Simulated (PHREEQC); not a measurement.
Part of a PHREEQC output (ion-association model, phreeqc.dat) (species under 1e-09 mol/kgw left out):

```
Initial solution 1.

-----------------------------Solution composition------------------------------

	Elements           Molality       Moles

	F                 4.091e-02   4.091e-02
	N(-3)             9.100e-04   9.100e-04

----------------------------Description of solution----------------------------

                                       pH  =   2.620      Charge balance
                                       pe  =   4.000
    Specific Conductance (µS/cm,  90°C)  = 3047
                        Density (g/cm³)  =   0.96561
                               Volume (L)  =   1.03648
                        Activity of water  =   0.999
                 Ionic strength (mol/kgw)  =   3.479e-03
                       Mass of water (kg)  =   1.000e+00
                 Total alkalinity (eq/kg)  =  -4.000e-02
                       Temperature (°C)  =  90.00
                  Electrical balance (eq)  =  -3.057e-16
 Percent error, 100*(Cat-|An|)/(Cat+|An|)  =  -0.00
                               Iterations  =   9
                                  Total H  = 1.110561e+02
                                  Total O  = 5.550622e+01

----------------------------Distribution of species----------------------------

                                               Log       Log       Log    mole V
   Species          Molality    Activity  Molality  Activity     Gamma  cm³/mol

   H+              2.569e-03   2.401e-03    -2.590    -2.620    -0.029      0.00
   H2O             5.551e+01   9.993e-01     1.744    -0.000     0.000     18.66
F             4.091e-02
   HF              3.697e-02   3.700e-02    -1.432    -1.432     0.000     14.03
   F-              3.017e-03   2.801e-03    -2.520    -2.553    -0.032     -3.25
   HF2-            4.614e-04   4.286e-04    -3.336    -3.368    -0.032     21.99
N(-3)         9.100e-04
   NH4+            9.100e-04   8.437e-04    -3.041    -3.074    -0.033     17.63
   NH3             8.393e-09   8.400e-09    -8.076    -8.076     0.000     23.97

------------------------------Saturation indices-------------------------------

  Phase               SI** log IAP   log K(363 K,   1 atm)

  H2(g)           -13.50    -16.62   -3.12  H2
  H2O(g)           -0.16     -0.00    0.16  H2O
  NH3(g)           -8.80     -8.08    0.73  NH3
  O2(g)           -38.81    -41.92   -3.11  O2

**For a gas, SI = log10(fugacity). Fugacity = pressure * phi / 1 atm.
  For ideal gases, phi = 1.
```

Problem. What share of the F does its main species hold, and what mean charge does dissolved F carry?

Solution. HF holds 90 % of the F; over all its species the charge per F is -0.09.

No solid was allowed to form. At this temperature some constants are extrapolated from 25 °C, and those without enthalpy data are left unchanged. Rows of some solids may be left out of the saturation table. The pe isn't typed and stays at its default of 4, so the indices of metals, sulfur and redox gases mean little. The printed conductance leaves out ions that have no diffusion coefficient in the database. Solids whose constants lack an enthalpy keep their 25 °C log K in the table.
